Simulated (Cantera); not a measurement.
A Cantera script and its output.

```python
import numpy as np
import cantera as ct

gas = ct.Solution("gri30.yaml")
gas.TPX = 1198, 500000, {'C2H4': 1, 'O2': 4.29, 'N2': 32.6}
reactor = ct.IdealGasReactor(gas, energy="on", clone=False)
net = ct.ReactorNet([reactor])
net.rtol, net.atol = 1e-08, 1e-16
show = ['C2H4', 'O2', 'CH2', 'CH2CO', 'H2']
times = np.geomspace(2e-06, 3, 15)

steps = ct.SolutionArray(gas, extra=["t"])
rows = []
print(f"{'t/s':>10s}{'T/K':>9s}{'P/Pa':>11s}" + "".join(f"{s:>11s}" for s in show))
for t in times:
    while net.time < t:
        t_next = net.step()
        steps.append(gas.state, t=t_next)
    rows.append([np.interp(t, steps.t, y) for y in (steps.T, steps.P, *steps(*show).X.T)])
    print(f"{t:10.3e}{rows[-1][0]:9.1f}{rows[-1][1]:11.4g}" + "".join(f"{x:11.3e}" for x in rows[-1][2:]))
rate = np.gradient(steps.T, steps.t)
print("integrator steps:", len(steps.t))
if steps.T.max() > steps.T[0] + 200:
    print(f"time of steepest temperature rise: {steps.t[rate.argmax()]:.4e} s")
gas.TPX = 1198, 500000, {'C2H4': 1, 'O2': 4.29, 'N2': 32.6}
gas.equilibrate("UV")
print(f"equilibrium (UV): T = {gas.T:.1f} K  " + "  ".join(f"{s} {gas[s].X[0]:.3e}" for s in show))
```

It prints:

```
       t/s      T/K       P/Pa       C2H4         O2        CH2      CH2CO         H2
 2.000e-06   1198.0      5e+05  2.639e-02  1.132e-01  1.016e-20  3.981e-13  9.445e-10
 5.523e-06   1198.0      5e+05  2.639e-02  1.132e-01  5.472e-20  2.172e-12  2.609e-09
 1.525e-05   1198.0      5e+05  2.639e-02  1.132e-01  2.297e-19  9.160e-12  7.204e-09
 4.212e-05   1198.0      5e+05  2.639e-02  1.132e-01  9.161e-19  3.650e-11  1.990e-08
 1.163e-04   1198.0      5e+05  2.639e-02  1.132e-01  4.955e-18  1.962e-10  5.498e-08
 3.212e-04   1198.0      5e+05  2.639e-02  1.132e-01  6.875e-17  2.667e-09  1.524e-07
 8.870e-04   1198.0      5e+05  2.639e-02  1.132e-01  1.774e-13  1.538e-06  8.507e-07
 2.449e-03   2361.6  9.873e+05  3.058e-29  3.374e-02  4.336e-19  2.353e-21  2.612e-04
 6.764e-03   2357.3  9.855e+05  2.819e-29  3.295e-02  4.044e-19  2.191e-21  2.587e-04
 1.868e-02   2350.5  9.826e+05  2.461e-29  3.167e-02  3.594e-19  1.947e-21  2.547e-04
 5.159e-02   2345.7  9.806e+05  2.254e-29  3.079e-02  3.303e-19  1.792e-21  2.521e-04
 1.425e-01   2345.1  9.803e+05  2.239e-29  3.068e-02  3.269e-19  1.775e-21  2.518e-04
 3.934e-01   2345.1  9.803e+05  2.231e-29  3.068e-02  3.269e-19  1.775e-21  2.518e-04
 1.086e+00   2345.1  9.803e+05  2.231e-29  3.068e-02  3.269e-19  1.775e-21  2.518e-04
 3.000e+00   2345.1  9.803e+05  2.231e-29  3.068e-02  3.269e-19  1.775e-21  2.518e-04
integrator steps: 1859
time of steepest temperature rise: 1.0220e-03 s
equilibrium (UV): T = 2345.1 K  C2H4 2.752e-29  O2 3.068e-02  CH2 5.282e-19  CH2CO 2.477e-21  H2 2.518e-04
```

Detailed kinetics in Cantera: GRI-Mech 3.0 (53 species, 325 reactions). GRI-Mech 3.0 was tuned for natural gas; its chemistry of ethylene as a main component is partial and can be far from experiment.
